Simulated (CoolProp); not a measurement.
The fluid at 298.15 K and 0.0198 MPa is compressed adiabatically to 0.0386 MPa with isentropic efficiency 0.9. The same conditions are run with several fluids, on thermodynamics alone (safety and materials aside).

Model: reference Helmholtz-energy equation of state of each fluid (neopentane: Lemmon 2006; diethyl ether: Thol 2014; R1233zd(E): Akasaka 2022; fluoroethane (R161): Wu 2012; R410A: Lemmon 2003), in CoolProp. Blends and air are pseudo-pure fits.

Rank neopentane, diethyl ether, R1233zd(E), fluoroethane (R161), R410A by work (kJ/kg), highest first.

fluoroethane (R161) (39.9), R410A (26.5), neopentane (25.8), diethyl ether (25.1), R1233zd(E) (14.3)

```json
[
 {"fluid": "neopentane", "final temperature (K)": "313.6", "final density (kg/m³)": "1.08"},
 {"fluid": "diethyl ether", "final temperature (K)": "313.8", "final density (kg/m³)": "1.11"},
 {"fluid": "R1233zd(E)", "final temperature (K)": "316.6", "final density (kg/m³)": "1.94"},
 {"fluid": "fluoroethane (R161)", "final temperature (K)": "329.4", "final density (kg/m³)": "0.680"},
 {"fluid": "R410A", "final temperature (K)": "330.2", "final density (kg/m³)": "1.02"}
]
```
